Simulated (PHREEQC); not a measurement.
Part of a PHREEQC output (ion-association model, phreeqc.dat) (species under 1e-09 mol/kgw left out):

```
Initial solution 1.

-----------------------------Solution composition------------------------------

	Elements           Molality       Moles

	Al                2.520e-02   2.520e-02
	Cu(2)             6.700e-04   6.700e-04
	N(5)              1.756e-01   1.756e-01
	S(6)              6.700e-04   6.700e-04

----------------------------Description of solution----------------------------

                                       pH  =   1.104      Charge balance
                                       pe  =   4.000
    Specific Conductance (µS/cm,  25°C)  = 38779
                        Density (g/cm³)  =   1.00454
                               Volume (L)  =   1.00721
                        Activity of water  =   0.995
                 Ionic strength (mol/kgw)  =   2.514e-01
                       Mass of water (kg)  =   1.000e+00
                 Total alkalinity (eq/kg)  =  -1.000e-01
                       Temperature (°C)  =  25.00
                  Electrical balance (eq)  =   7.690e-10
 Percent error, 100*(Cat-|An|)/(Cat+|An|)  =   0.00
                               Iterations  =  11
                                  Total H  = 1.111124e+02
                                  Total O  = 5.603570e+01

----------------------------Distribution of species----------------------------

                                               Log       Log       Log    mole V
   Species          Molality    Activity  Molality  Activity     Gamma  cm³/mol

   H+              9.974e-02   7.868e-02    -1.001    -1.104    -0.103      0.00
   H2O             5.551e+01   9.949e-01     1.744    -0.002     0.000     18.07
Al            2.520e-02
   Al+3            2.487e-02   2.942e-03    -1.604    -2.531    -0.927    -40.72
   AlSO4+          3.189e-04   2.274e-04    -3.496    -3.643    -0.147     (0)
   AlHSO4+2        5.343e-06   1.586e-06    -5.272    -5.800    -0.527     (0)
   AlOH+2          1.285e-06   3.695e-07    -5.891    -6.432    -0.541    -26.87
   Al(SO4)2-       2.465e-07   1.757e-07    -6.608    -6.755    -0.147     (0)
Cu(2)         6.700e-04
   Cu+2            6.690e-04   2.046e-04    -3.175    -3.689    -0.514    -25.69
   CuSO4           9.638e-07   1.021e-06    -6.016    -5.991     0.025     13.09
N(5)          1.756e-01
   NO3-            1.756e-01   1.184e-01    -0.755    -0.927    -0.171     29.95
S(6)          6.700e-04
   AlSO4+          3.189e-04   2.274e-04    -3.496    -3.643    -0.147     (0)
   HSO4-           2.533e-04   1.870e-04    -3.596    -3.728    -0.132     40.70
   SO4-2           9.103e-05   2.444e-05    -4.041    -4.612    -0.571     16.29
   AlHSO4+2        5.343e-06   1.586e-06    -5.272    -5.800    -0.527     (0)
   CuSO4           9.638e-07   1.021e-06    -6.016    -5.991     0.025     13.09
   Al(SO4)2-       2.465e-07   1.757e-07    -6.608    -6.755    -0.147     (0)

------------------------------Saturation indices-------------------------------

  Phase               SI** log IAP   log K(298 K,   1 atm)

  Al(OH)3(a)      -10.03      0.77   10.80  Al(OH)3
  Gibbsite         -7.34      0.77    8.11  Al(OH)3
  H2(g)           -10.26    -13.36   -3.10  H2
  H2O(g)           -1.51     -0.00    1.50  H2O
  O2(g)           -62.78    -65.67   -2.89  O2

**For a gas, SI = log10(fugacity). Fugacity = pressure * phi / 1 atm.
  For ideal gases, phi = 1.
```

### Question
What share of the Al does its main species hold, and what mean charge does dissolved Al carry?

### Answer
Al+3 holds 99 % of the Al; over all its species the charge per Al is 2.97.

Precipitation was switched off in this run. Species that the database lacks are ignored. Rows of some solids may be left out of the saturation table. The pe isn't typed and stays at its default of 4, so the indices of metals, sulfur and redox gases mean little.
